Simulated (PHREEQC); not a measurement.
Brackish or sea water: an equilibrium model

A made-up water analysis in mg/kgw, 25 °C, pH 7.18: Na 1630; K 436; Ca 388; Mg 310; Cl 3350; S(6) as SO4 1580; Alkalinity as HCO3 0.055; Ba 2.75.

Valence states are taken as typed.

All values are PHREEQC results (Pitzer model, pitzer.dat), not measurements.

Q: Give the saturation index SI = log(IAP/K) of Halite (NaCl), Sylvite (KCl), Kieserite (MgSO4:H2O), Brucite (Mg(OH)2), before anything precipitates. Which could form?

A: Halite -4.01; Sylvite -4.14; Kieserite -4.59; Brucite -5.16. All of them are undersaturated.
